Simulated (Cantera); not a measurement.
A closed system holds: 1 mol CHF₃, 0.01 mol HCl, at 1248 K and 36.0 Pa.

Method: chemical equilibrium by Gibbs-energy minimisation in Cantera with the NASA 1993 tables (ideal gas, pure condensed phases). Gases not in the tables: C₂F₆ and larger saturated fluorocarbons. Equilibrium is a limit: real reactors are often held back by kinetics, nucleation or transport.

```json
[
 {"species": "HF", "before": "0.664", "after": "0.663"},
 {"species": "CF₄", "before": "0.329", "after": "0.331"},
 {"species": "HCl", "before": "0.00263", "after": "0.00605"},
 {"species": "Cl", "before": "0.00372", "after": "0.000278"},
 {"species": "CF₂", "before": "1.38e-5", "after": "1.40e-6"},
 {"species": "CClF₃", "before": "8.53e-5", "after": "0.000198"},
 {"species": "Cl₂", "before": "8.51e-5", "after": "4.62e-5"},
 {"species": "C(graphite), mol", "before": "0.501", "after": "0.500"}
]
```
Gas species are given as mole fractions.

Q: What was changed between the two runs?
(A) HCl from 0.01 to 0.43 mol
(B) temperature from 1248 K to 1398 K
(C) HCl from 0.01 to 0.18 mol
(D) pressure from 36.0 Pa to 35.0 mbar

A: D, pressure from 36.0 Pa to 35.0 mbar
